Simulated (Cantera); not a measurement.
Standard-state values (1 bar) from the NASA 1993 polynomials, evaluated with Cantera. Values are per mole of reaction as written; species without (g) are pure solids or liquids, kept so even where they would boil at 1 bar. VN, VO: taken at fixed stoichiometry.

Task: Between 1173 and 1773 K, where is each reaction favourable under standard conditions?
- VN + O3(g) = NO2(g) + VO

Result: 
- VN + O3(g) = NO2(g) + VO: ΔG° is -328 kJ at 1173 K and -333 kJ at 1773 K; it stays negative (K > 1). ΔH° is -316 kJ and ΔS° 10 J/K at 1773 K.
